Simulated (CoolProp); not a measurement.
A single-stage vapour-compression cycle with the fluid: evaporating at 259.15 K (dew point), condensing at 301.15 K (bubble point), superheat 10 K, subcooling 0 K, compressor efficiency 0.7, no pressure losses. The same conditions are run with several fluids, on thermodynamics alone (safety and materials aside).

The numbers come from the reference Helmholtz-energy equation of state of each fluid (chloromethane (R40): Thol 2014; hydrogen sulfide: Lemmon 2006; sulfur dioxide: Gao 2016; hydrogen chloride: Thol 2018; R143a: Lemmon and Jacobsen 2000; CF3OCH3 (HFE-143m): Akasaka 2012) in CoolProp.

| fluid | cooling COP | pressure ratio | discharge temperature (K) | refrigerating effect (kJ/kg) | volumetric capacity (kJ/m³) |
|---|---|---|---|---|---|
| chloromethane (R40) | 3.63 | 4.10 | 388.6 | 359 | 1290 |
| hydrogen sulfide | 3.46 | 3.24 | 391.9 | 407 | 4480 |
| sulfur dioxide | 3.61 | 5.12 | 417.3 | 342 | 844 |
| hydrogen chloride | 2.97 | 2.87 | 387.0 | 265 | 9140 |
| R143a | 3.33 | 3.49 | 328.3 | 146 | 2390 |
| CF3OCH3 (HFE-143m) | 3.54 | 4.14 | 325.6 | 157 | 1130 |
